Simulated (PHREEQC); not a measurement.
Part of a PHREEQC output (ion-association model, phreeqc.dat) (species under 1e-09 mol/kgw left out):

```
Initial solution 1.

-----------------------------Solution composition------------------------------

	Elements           Molality       Moles

	F                 1.100e-01   1.100e-01
	N(-3)             2.600e-02   2.600e-02
	S(6)              1.300e-02   1.300e-02
	Si                1.400e-02   1.400e-02

----------------------------Description of solution----------------------------

                                       pH  =   1.711      Charge balance
                                       pe  =   4.000
    Specific Conductance (µS/cm,  25°C)  = 9540
                        Density (g/cm³)  =   0.99955
                               Volume (L)  =   1.00471
                        Activity of water  =   0.998
                 Ionic strength (mol/kgw)  =   6.844e-02
                       Mass of water (kg)  =   1.000e+00
                 Total alkalinity (eq/kg)  =  -1.100e-01
                       Temperature (°C)  =  25.00
                  Electrical balance (eq)  =  -3.046e-13
 Percent error, 100*(Cat-|An|)/(Cat+|An|)  =  -0.00
                               Iterations  =  14
                                  Total H  = 1.111704e+02
                                  Total O  = 5.555822e+01

----------------------------Distribution of species----------------------------

                                               Log       Log       Log    mole V
   Species          Molality    Activity  Molality  Activity     Gamma  cm³/mol

   H+              2.313e-02   1.945e-02    -1.636    -1.711    -0.075      0.00
   H2O             5.551e+01   9.983e-01     1.744    -0.001     0.000     18.07
F             1.100e-01
   HF              2.470e-02   2.510e-02    -1.607    -1.600     0.007     12.50
   SiF6-2          1.400e-02   5.927e-03    -1.854    -2.227    -0.373     43.44
   F-              1.090e-03   8.605e-04    -2.963    -3.065    -0.103     -1.10
   HF2-            1.032e-04   8.286e-05    -3.986    -4.082    -0.095     22.28
N(-3)         2.600e-02
   NH4+            2.519e-02   1.956e-02    -1.599    -1.709    -0.110     18.14
   NH4SO4-         8.086e-04   6.493e-04    -3.092    -3.188    -0.095     37.99
S(6)          1.300e-02
   SO4-2           6.125e-03   2.577e-03    -2.213    -2.589    -0.376     15.38
   HSO4-           6.067e-03   4.872e-03    -2.217    -2.312    -0.095     40.49
   NH4SO4-         8.086e-04   6.493e-04    -3.092    -3.188    -0.095     37.99
Si            1.400e-02
   SiF6-2          1.400e-02   5.927e-03    -1.854    -2.227    -0.373     43.44
   H4SiO4          6.593e-08   6.698e-08    -7.181    -7.174     0.007     52.08

------------------------------Saturation indices-------------------------------

  Phase               SI** log IAP   log K(298 K,   1 atm)

  Chalcedony       -3.62     -7.17   -3.55  SiO2
  H2(g)           -11.47    -14.57   -3.10  H2
  H2O(g)           -1.50     -0.00    1.50  H2O
  NH3(g)          -11.04     -9.24    1.80  NH3
  O2(g)           -60.34    -63.24   -2.89  O2
  Quartz           -3.19     -7.17   -3.98  SiO2
  SiO2(a)          -4.46     -7.17   -2.71  SiO2

**For a gas, SI = log10(fugacity). Fugacity = pressure * phi / 1 atm.
  For ideal gases, phi = 1.
```

Q: What share of the F does its main species hold, and what mean charge does dissolved F carry?

A: SiF6-2 holds 76 % of the F; over all its species the charge per F is -0.27.

No solid was allowed to form. SiF6-2 is the database's only silicon fluoride. Rows of some solids may be left out of the saturation table. The pe isn't typed and stays at its default of 4, so the indices of metals, sulfur and redox gases mean little. The printed conductance leaves out ions that have no diffusion coefficient in the database.
